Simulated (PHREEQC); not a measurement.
PHREEQC input (Pitzer model, pitzer.dat):

```
SOLUTION 1
  temp 20
  units mmol/kgw
  pH 7 charge
  Cl 4.7
  S(6) 15.24
  Li 30
  Mg 0.24
END
```

Output:

```
Initial solution 1.

-----------------------------Solution composition------------------------------

	Elements           Molality       Moles

	Cl                4.700e-03   4.700e-03
	Li                3.000e-02   3.000e-02
	Mg                2.400e-04   2.400e-04
	S(6)              1.524e-02   1.524e-02

----------------------------Description of solution----------------------------

                                       pH  =   2.602      Charge balance
                                       pe  =   4.000
    Specific Conductance (µS/cm,  20°C)  = 3591
                        Density (g/cm³)  =   0.99974
                               Volume (L)  =   1.00211
                        Activity of water  =   0.999
                 Ionic strength (mol/kgw)  =   4.748e-02
                       Mass of water (kg)  =   1.000e+00
                 Total alkalinity (eq/kg)  =  -4.700e-03
                       Temperature (°C)  =  20.00
                  Electrical balance (eq)  =   2.139e-13
 Percent error, 100*(Cat-|An|)/(Cat+|An|)  =   0.00
                               Iterations  =  13
                         Gamma iterations  =   3
                      Osmotic coefficient  =   0.89635
                         Density of water  =   0.99820
                                  Total H  = 1.110171e+02
                                  Total O  = 5.556718e+01

----------------------------Distribution of species----------------------------

                                                    MacInnes  MacInnes
                                MacInnes       Log       Log       Log    mole V
   Species          Molality    Activity  Molality  Activity     Gamma  cm³/mol

   H+              3.112e-03   2.501e-03    -2.507    -2.602    -0.095      0.00
   OH-             3.407e-12   2.735e-12   -11.468   -11.563    -0.095     -4.11
   H2O             5.551e+01   9.991e-01     1.744    -0.000     0.000     18.05
Cl            4.700e-03
   Cl-             4.700e-03   3.851e-03    -2.328    -2.414    -0.087     18.07
Li            3.000e-02
   Li+             3.000e-02   2.475e-02    -1.523    -1.606    -0.083     -1.10
Mg            2.400e-04
   Mg+2            2.400e-04   8.789e-05    -3.620    -4.056    -0.436    -21.16
   MgOH+           4.334e-14   3.497e-14   -13.363   -13.456    -0.093     (0)
S(6)          1.524e-02
   SO4-2           1.365e-02   6.132e-03    -1.865    -2.212    -0.348     14.66
   HSO4-           1.588e-03   1.273e-03    -2.799    -2.895    -0.096     40.07

------------------------------Saturation indices-------------------------------

  Phase               SI** log IAP   log K(293 K,   1 atm)

  Bischofite      -13.54     -8.89    4.65  MgCl2:6H2O
  Brucite         -16.24    -27.18  -10.94  Mg(OH)2
  Epsomite         -4.39     -6.27   -1.89  MgSO4:7H2O
  H2O(g)           -1.63     -0.00    1.63  H2O
  Hexahydrite      -4.72     -6.27   -1.55  MgSO4:6H2O
  Kieserite        -6.08     -6.27   -0.18  MgSO4:H2O
  Leonhardite      -5.38     -6.27   -0.89  MgSO4:4H2O
  MgCl2_2H2O      -23.87     -8.89   14.98  MgCl2:2H2O
  MgCl2_4H2O      -15.97     -8.89    7.08  MgCl2:4H2O
  Pentahydrite     -4.99     -6.27   -1.28  MgSO4:5H2O

**For a gas, SI = log10(fugacity). Fugacity = pressure * phi / 1 atm.
  For ideal gases, phi = 1.
```

Precipitation was switched off in this run. Rows of some solids may be left out of the saturation table. The pe isn't typed and stays at its default of 4, so the indices of metals, sulfur and redox gases mean little.
